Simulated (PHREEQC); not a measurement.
PHREEQC input (ion-association model, phreeqc.dat):

```
SOLUTION 1
  temp 50
  units mol/kgw
  pH 7 charge
  F 0.68029
  Na 0.00029
  S(6) 1
END
```

Output (species under 1e-08 mol/kgw left out):

```
Initial solution 1.

-----------------------------Solution composition------------------------------

	Elements           Molality       Moles

	F                 6.803e-01   6.803e-01
	Na                2.900e-04   2.900e-04
	S(6)              1.000e+00   1.000e+00

----------------------------Description of solution----------------------------

                                       pH  =   0.117      Charge balance
                                       pe  =   4.000
    Specific Conductance (µS/cm,  50°C)  = 413287
                        Density (g/cm³)  =   1.04620
                               Volume (L)  =   1.06261
                        Activity of water  =   0.954
                 Ionic strength (mol/kgw)  =   1.085e+00
                       Mass of water (kg)  =   1.000e+00
                 Total alkalinity (eq/kg)  =  -2.680e+00
                       Temperature (°C)  =  50.00
                  Electrical balance (eq)  =  -2.969e-12
 Percent error, 100*(Cat-|An|)/(Cat+|An|)  =  -0.00
                               Iterations  =  13
                                  Total H  = 1.136924e+02
                                  Total O  = 5.950622e+01

----------------------------Distribution of species----------------------------

                                               Log       Log       Log    mole V
   Species          Molality    Activity  Molality  Activity     Gamma  cm³/mol

   H+              1.044e+00   7.645e-01     0.019    -0.117    -0.135      0.00
   H2O             5.551e+01   9.537e-01     1.744    -0.021     0.000     18.23
F             6.803e-01
   HF              6.750e-01   8.666e-01    -0.171    -0.062     0.108     13.33
   HF2-            2.225e-03   1.772e-03    -2.653    -2.751    -0.099     23.82
   F-              8.418e-04   4.716e-04    -3.075    -3.326    -0.252     -0.31
   NaF             4.265e-08   5.475e-08    -7.370    -7.262     0.108      7.96
Na            2.900e-04
   Na+             2.796e-04   2.017e-04    -3.553    -3.695    -0.142      0.50
   NaSO4-          1.037e-05   6.636e-06    -4.984    -5.178    -0.194     22.84
   NaF             4.265e-08   5.475e-08    -7.370    -7.262     0.108      7.96
S(6)          1.000e+00
   HSO4-           9.591e-01   7.640e-01    -0.018    -0.117    -0.099     42.31
   SO4-2           4.093e-02   5.670e-03    -1.388    -2.246    -0.858     20.88
   NaSO4-          1.037e-05   6.636e-06    -4.984    -5.178    -0.194     22.84

------------------------------Saturation indices-------------------------------

  Phase               SI** log IAP   log K(323 K,   1 atm)

  H2(g)            -8.35    -11.48   -3.14  H2
  H2O(g)           -0.94     -0.02    0.92  H2O
  O2(g)           -58.98    -62.01   -3.03  O2

**For a gas, SI = log10(fugacity). Fugacity = pressure * phi / 1 atm.
  For ideal gases, phi = 1.
```

This is a speciation only: nothing precipitates in the calculation. The ionic strength is past about 0.7 mol/kgw, beyond the range of this activity model, so the values are rough. Constants without temperature data keep their 25 °C values here. Rows of some solids may be left out of the saturation table. The pe isn't typed and stays at its default of 4, so the indices of metals, sulfur and redox gases mean little. Solids whose constants lack an enthalpy keep their 25 °C log K in the table.
